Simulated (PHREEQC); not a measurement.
PHREEQC input (ion-association model, phreeqc.dat):

```
SOLUTION 1
  temp 25
  units mol/kgw
  pH 7 charge
  F 0.00271
  Na 0.00021
END
```

Output:

```
Initial solution 1.

-----------------------------Solution composition------------------------------

	Elements           Molality       Moles

	F                 2.710e-03   2.710e-03
	Na                2.100e-04   2.100e-04

----------------------------Description of solution----------------------------

                                       pH  =   3.036      Charge balance
                                       pe  =   4.000
    Specific Conductance (µS/cm,  25°C)  = 397
                        Density (g/cm³)  =   0.99708
                               Volume (L)  =   1.00298
                        Activity of water  =   1.000
                 Ionic strength (mol/kgw)  =   1.165e-03
                       Mass of water (kg)  =   1.000e+00
                 Total alkalinity (eq/kg)  =  -2.500e-03
                       Temperature (°C)  =  25.00
                  Electrical balance (eq)  =  -9.536e-17
 Percent error, 100*(Cat-|An|)/(Cat+|An|)  =  -0.00
                               Iterations  =   7
                                  Total H  = 1.110149e+02
                                  Total O  = 5.550622e+01

----------------------------Distribution of species----------------------------

                                               Log       Log       Log    mole V
   Species          Molality    Activity  Molality  Activity     Gamma  cm³/mol

   H+              9.549e-04   9.208e-04    -3.020    -3.036    -0.016      0.00
   OH-             1.142e-11   1.099e-11   -10.942   -10.959    -0.017     -4.10
   H2O             5.551e+01   9.999e-01     1.744    -0.000     0.000     18.07
F             2.710e-03
   HF              1.538e-03   1.539e-03    -2.813    -2.813     0.000     12.50
   F-              1.158e-03   1.114e-03    -2.936    -2.953    -0.017     -1.31
   HF2-            6.835e-06   6.578e-06    -5.165    -5.182    -0.017     22.06
   NaF             1.295e-07   1.295e-07    -6.888    -6.888     0.000      7.26
H(0)          1.200e-17
   H2              6.001e-18   6.003e-18   -17.222   -17.222     0.000     28.61
Na            2.100e-04
   Na+             2.099e-04   2.020e-04    -3.678    -3.695    -0.017     -1.47
   NaF             1.295e-07   1.295e-07    -6.888    -6.888     0.000      7.26
   NaOH            2.220e-25   2.221e-25   -24.654   -24.654     0.000     (0)
O(0)          0.000e+00
   O2              0.000e+00   0.000e+00   -57.937   -57.937     0.000     30.40

------------------------------Saturation indices-------------------------------

  Phase               SI** log IAP   log K(298 K,   1 atm)

  H2(g)           -14.12    -17.22   -3.10  H2
  H2O(g)           -1.50     -0.00    1.50  H2O
  O2(g)           -55.04    -57.94   -2.89  O2

**For a gas, SI = log10(fugacity). Fugacity = pressure * phi / 1 atm.
  For ideal gases, phi = 1.
```

This is a speciation only: nothing precipitates in the calculation. Species that the database lacks are ignored. Rows of some solids may be left out of the saturation table. The pe isn't typed and stays at its default of 4, so the indices of metals, sulfur and redox gases mean little.
